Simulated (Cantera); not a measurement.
Cantera with NASA thermochemical tables; ideal gases at 1 bar, condensed phases pure. Values are per mole of reaction as written; species without (g) are pure solids or liquids, kept so even where they would boil at 1 bar.

### Question
Between 300 and 948 K, where is each reaction favourable under standard conditions?
- 3 MgO + 3 H2O2(g) → O3(g) + 3 Mg(OH)2

### Answer
- 3 MgO + 3 H2O2(g) → O3(g) + 3 Mg(OH)2: ΔG° is -313 kJ at 300 K and -106 kJ at 948 K; it stays negative (K > 1). ΔH° is -382 kJ and ΔS° -292 J/K at 948 K.
